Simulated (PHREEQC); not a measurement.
NaHCO3 is added in steps, without added water, to 1 kg of water holding 0.08 mol KOH, 0.0075 mol K2SiO3 and 0.00012 mol K2CO3, at 20 °C. Oxygen alone is held at its pressure in air (log pO2 = -0.68). The system is closed to CO2. Solids allowed: Quartz. Others were left out.

Base run: PHREEQC, ion-association model, phreeqc.dat. Each further column changes one thing. The table gives pH.

| NaHCO3 added (mol) | base | KOH from 0.08 to 0.016 mol/kgw | K2SiO3 left out | 0.15 mol/kgw TMAH added | no solid may form |
|---|---|---|---|---|---|
| 0 | 12.97 | [?] | 12.96 | 13.37 | 12.97 |
| 0.006 | 12.94 | [?] | 12.92 | 13.36 | 12.94 |
| 0.01 | 12.91 | [?] | 12.89 | 13.35 | 12.91 |
| 0.016 | 12.87 | 11.93 | 12.85 | 13.34 | 12.87 |
| 0.022 | 12.83 | [?] | 12.80 | 13.32 | 12.83 |
| 0.026 | 12.80 | 11.42 | 12.77 | 13.31 | 12.80 |
| 0.032 | 12.75 | [?] | 12.72 | 13.30 | 12.75 |
| 0.038 | 12.70 | 10.59 | 12.66 | 13.28 | 12.70 |
| 0.042 | 12.66 | [?] | 12.61 | 13.27 | 12.66 |
| 0.048 | 12.59 | [?] | 12.53 | 13.26 | 12.59 |

**Question.** Complete the blanks.

**Answer.** 
- 0, KOH from 0.08 to 0.016 mol/kgw: 12.44
- 0.006, KOH from 0.08 to 0.016 mol/kgw: 12.30
- 0.01, KOH from 0.08 to 0.016 mol/kgw: 12.18
- 0.022, KOH from 0.08 to 0.016 mol/kgw: 11.62
- 0.032, KOH from 0.08 to 0.016 mol/kgw: 10.98
- 0.042, KOH from 0.08 to 0.016 mol/kgw: 10.42
- 0.048, KOH from 0.08 to 0.016 mol/kgw: 10.23

 (CH3)4N+ isn't in the database: it is added as a free cation with an ion size of 4 Å.
